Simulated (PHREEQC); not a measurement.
Predominance of Cu at 25 °C: total Cu 0.0008 mol/kgw, in an inert sodium salt; pH is set by adding NaOH or an inert acid, and the ionic strength runs from 0.0041 to 0.14 mol/kgw over the map. No CO2 enters from the air. The second axis is pe, inside the stability field of water, with full redox equilibrium. Solids allowed: Tenorite, CuMetal, Cuprite. Others were left out.  Each point names the form that holds most of the Cu.

The numbers come from PHREEQC with the ion-association model, wateq4f.dat.

Problem. Which form predominates at each of these points? (1) pH 9, pe -4 (Eh -0.24 V); (2) pH 8, pe 5 (Eh 0.30 V); (3) pH 2, pe 11 (Eh 0.65 V); (4) pH 9, pe 0.5 (Eh 0.03 V); (5) pH 7, pe 11 (Eh 0.65 V); (6) pH 7, pe -4 (Eh -0.24 V); (7) pH 6, pe 3.5 (Eh 0.21 V).

Solution. (1) CuMetal (solid); (2) Tenorite (solid); (3) Cu+2; (4) Cuprite (solid); (5) Tenorite (solid); (6) CuMetal (solid); (7) Cuprite (solid).

Phases and species missing from the database can't appear, and slow reactions may keep a real system off this map.
